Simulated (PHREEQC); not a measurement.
Part of a PHREEQC output (ion-association model, wateq4f.dat) (species under 1e-09 mol/kgw left out):

```
Initial solution 1.

-----------------------------Solution composition------------------------------

	Elements           Molality       Moles

	Al                8.300e-03   8.300e-03
	C(4)              5.300e-02   5.300e-02
	Cl                6.900e-02   6.900e-02
	K                 6.900e-02   6.900e-02
	Na                1.232e-01   1.232e-01

----------------------------Description of solution----------------------------

                                       pH  =  11.821      Charge balance
                                       pe  =   4.000
                        Activity of water  =   0.995
                 Ionic strength (mol/kgw)  =   2.057e-01
                       Mass of water (kg)  =   1.000e+00
                 Total alkalinity (eq/kg)  =   1.481e-01
                       Total CO2 (mol/kg)  =   5.300e-02
                       Temperature (°C)  =  25.00
                  Electrical balance (eq)  =   1.053e-12
 Percent error, 100*(Cat-|An|)/(Cat+|An|)  =   0.00
                               Iterations  =  12
                                  Total H  = 1.110554e+02
                                  Total O  = 5.570777e+01

----------------------------Distribution of species----------------------------

                                               Log       Log       Log    mole V
   Species          Molality    Activity  Molality  Activity     Gamma  cm³/mol

   OH-             9.352e-03   6.590e-03    -2.029    -2.181    -0.152     (0)
   H2O             5.551e+01   9.947e-01     1.744    -0.002     0.000     18.07
Al            8.300e-03
   Al(OH)4-        8.300e-03   6.034e-03    -2.081    -2.219    -0.138     (0)
   Al(OH)3         4.638e-09   4.863e-09    -8.334    -8.313     0.021     (0)
C(4)          5.300e-02
   CO3-2           3.303e-02   1.014e-02    -1.481    -1.994    -0.513     (0)
   NaCO3-          1.952e-02   1.453e-02    -1.710    -1.838    -0.128     (0)
   HCO3-           4.390e-04   3.268e-04    -3.358    -3.486    -0.128     (0)
   NaHCO3          1.348e-05   1.414e-05    -4.870    -4.850     0.021     (0)
   CO2             1.064e-09   1.116e-09    -8.973    -8.952     0.021     (0)
Cl            6.900e-02
   Cl-             6.900e-02   4.897e-02    -1.161    -1.310    -0.149     (0)
K             6.900e-02
   K+              6.900e-02   4.897e-02    -1.161    -1.310    -0.149     (0)
Na            1.232e-01
   Na+             1.037e-01   7.694e-02    -0.984    -1.114    -0.130     (0)
   NaCO3-          1.952e-02   1.453e-02    -1.710    -1.838    -0.128     (0)
   NaHCO3          1.348e-05   1.414e-05    -4.870    -4.850     0.021     (0)

------------------------------Saturation indices-------------------------------

  Phase               SI** log IAP   log K(298 K,   1 atm)

  Al(OH)3(a)       -2.17      8.63   10.80  Al(OH)3
  Boehmite          0.05      8.63    8.58  AlOOH
  CO2(g)           -7.48     -8.95   -1.47  CO2
  Diaspore          1.75      8.63    6.88  AlOOH
  Gibbsite          0.52      8.63    8.11  Al(OH)3
  H2(g)           -31.64    -34.79   -3.15  H2
  H2O(g)           -1.51     -0.00    1.51  H2O
  Halite           -4.01     -2.42    1.58  NaCl
  Nahcolite        -4.05     -4.60   -0.55  NaHCO3
  Natron           -2.93     -4.24   -1.31  Na2CO3:10H2O
  O2(g)           -19.91    -22.80   -2.89  O2
  Thermonatrite    -4.35     -4.22    0.12  Na2CO3:H2O
  Trona            -8.03     -8.83   -0.80  NaHCO3:Na2CO3:2H2O

**For a gas, SI = log10(fugacity). Fugacity = pressure * phi / 1 atm.
  For ideal gases, phi = 1.
```

Q: What share of the Na does its main species hold, and what mean charge does dissolved Na carry?

A: Na+ holds 84 % of the Na; over all its species the charge per Na is 0.68.

No solid was allowed to form. Examples of supersaturated solids here: Gibbsite (slow to form). Others may be too. Rows of some solids may be left out of the saturation table. The pe isn't typed and stays at its default of 4, so the indices of metals, sulfur and redox gases mean little.
